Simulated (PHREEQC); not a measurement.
Part of a PHREEQC output (ion-association model, wateq4f.dat) (species under 1e-09 mol/kgw left out):

```
Initial solution 1.

-----------------------------Solution composition------------------------------

	Elements           Molality       Moles

	Ca                4.900e-02   4.900e-02
	Cl                1.090e-01   1.090e-01
	Fe(2)             6.900e-02   6.900e-02
	Na                1.100e-02   1.100e-02
	S(6)              6.903e-02   6.903e-02

----------------------------Description of solution----------------------------

                                       pH  =   4.648      Charge balance
                                       pe  =   4.000
                        Activity of water  =   0.995
                 Ionic strength (mol/kgw)  =   2.884e-01
                       Mass of water (kg)  =   1.000e+00
                 Total alkalinity (eq/kg)  =  -6.200e-05
                       Temperature (°C)  =  25.00
                  Electrical balance (eq)  =   9.801e-11
 Percent error, 100*(Cat-|An|)/(Cat+|An|)  =   0.00
                               Iterations  =   6
                                  Total H  = 1.110125e+02
                                  Total O  = 5.578234e+01

----------------------------Distribution of species----------------------------

                                               Log       Log       Log    mole V
   Species          Molality    Activity  Molality  Activity     Gamma  cm³/mol

   H+              2.867e-05   2.247e-05    -4.543    -4.648    -0.106      0.00
   H2O             5.551e+01   9.954e-01     1.744    -0.002     0.000     18.07
Ca            4.900e-02
   Ca+2            3.348e-02   9.777e-03    -1.475    -2.010    -0.535     (0)
   CaSO4           1.552e-02   1.658e-02    -1.809    -1.780     0.029     (0)
   CaHSO4+         2.973e-06   2.183e-06    -5.527    -5.661    -0.134     (0)
Cl            1.090e-01
   Cl-             1.070e-01   7.320e-02    -0.970    -1.135    -0.165     (0)
   FeCl+           1.964e-03   1.405e-03    -2.707    -2.852    -0.146     (0)
Fe(2)         6.900e-02
   Fe+2            4.736e-02   1.390e-02    -1.325    -1.857    -0.532     (0)
   FeSO4           1.967e-02   2.102e-02    -1.706    -1.677     0.029     (0)
   FeCl+           1.964e-03   1.405e-03    -2.707    -2.852    -0.146     (0)
   FeHSO4+         4.228e-06   3.105e-06    -5.374    -5.508    -0.134     (0)
   FeOH+           2.723e-07   1.948e-07    -6.565    -6.710    -0.146     (0)
Na            1.100e-02
   Na+             1.055e-02   7.661e-03    -1.977    -2.116    -0.139     (0)
   NaSO4-          4.509e-04   3.264e-04    -3.346    -3.486    -0.140     (0)
S(6)          6.903e-02
   SO4-2           3.336e-02   8.502e-03    -1.477    -2.070    -0.594     (0)
   FeSO4           1.967e-02   2.102e-02    -1.706    -1.677     0.029     (0)
   CaSO4           1.552e-02   1.658e-02    -1.809    -1.780     0.029     (0)
   NaSO4-          4.509e-04   3.264e-04    -3.346    -3.486    -0.140     (0)
   HSO4-           2.640e-05   1.857e-05    -4.578    -4.731    -0.153     (0)
   FeHSO4+         4.228e-06   3.105e-06    -5.374    -5.508    -0.134     (0)
   CaHSO4+         2.973e-06   2.183e-06    -5.527    -5.661    -0.134     (0)

------------------------------Saturation indices-------------------------------

  Phase               SI** log IAP   log K(298 K,   1 atm)

  Gypsum            0.50     -4.08   -4.58  CaSO4:2H2O
  H2(g)           -17.30    -20.45   -3.15  H2
  H2O(g)           -1.51     -0.00    1.51  H2O
  Halite           -4.83     -3.25    1.58  NaCl
  Melanterite      -1.73     -3.94   -2.21  FeSO4:7H2O
  Mirabilite       -5.21     -6.32   -1.11  Na2SO4:10H2O
  O2(g)           -48.60    -51.49   -2.89  O2
  Portlandite     -15.52      7.28   22.80  Ca(OH)2
  Thenardite       -6.12     -6.30   -0.18  Na2SO4

**For a gas, SI = log10(fugacity). Fugacity = pressure * phi / 1 atm.
  For ideal gases, phi = 1.
```

Task: What share of the S does its main species hold, and what mean charge does dissolved S carry?

Result: SO4-2 holds 48 % of the S; over all its species the charge per S is -0.97.

This is a speciation only: nothing precipitates in the calculation. The solution is supersaturated, for example in Gypsum, so a real one may precipitate; this is no full list. Rows of some solids may be left out of the saturation table. The pe isn't typed and stays at its default of 4, so the indices of metals, sulfur and redox gases mean little.
